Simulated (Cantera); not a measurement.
Standard-state values (1 bar) from the NASA 1993 polynomials, evaluated with Cantera. Values are per mole of reaction as written; species without (g) are pure solids or liquids, kept so even where they would boil at 1 bar.

HgO + 2 N(g) ⇌ Hg + N2O(g)

```
T (K)  ΔH° (kJ)  ΔS° (J/K)  ΔG° (kJ)  log10 K
-----  --------  ---------  --------  -------
300      -773.0      -81.0    -748.7   130.36
423      -775.4      -87.7    -738.3    91.17
448      -775.9      -88.8    -736.1    85.83
473      -776.4      -89.9    -733.9    81.04
498      -776.9      -90.9    -731.6    76.74
523      -777.4      -91.9    -729.3    72.84
548      -777.9      -92.8    -727.0    69.30
573      -778.4      -93.7    -724.7    66.06
598      -778.9      -94.6    -722.3    63.09
623         ___        ___       ___      ___
648         ___        ___       ___      ___
673      -780.4      -97.0    -715.2    55.51
```

Q: Fill in the missing entries.

A: 
- 623, ΔH° (kJ): -779.4
- 623, ΔS° (J/K): -95.4
- 623, ΔG° (kJ): -720.0
- 623, log10 K: 60.36
- 648, ΔH° (kJ): -779.9
- 648, ΔS° (J/K): -96.2
- 648, ΔG° (kJ): -717.6
- 648, log10 K: 57.84
